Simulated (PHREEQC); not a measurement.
Consider water at 25 °C with 0.075 mol CdBr2, 0.032 mol KCl and 0.38 mol K2SO4 per kg of water. Closed to the air; pH follows from the charge balance.

Equilibrium calculation in PHREEQC: ion-association model, wateq4f.dat.

### Question
Give the saturation index SI = log(IAP/K) of Cd(OH)2 (Cd(OH)2), CdOHCl (CdOHCl), before anything precipitates. Which could form?

### Answer
Cd(OH)2 -3.68; CdOHCl -1.68. All of them are undersaturated. (pH 6.36.)

The ionic strength is past about 0.7 mol/kgw, beyond the range of this activity model, so the values are rough.
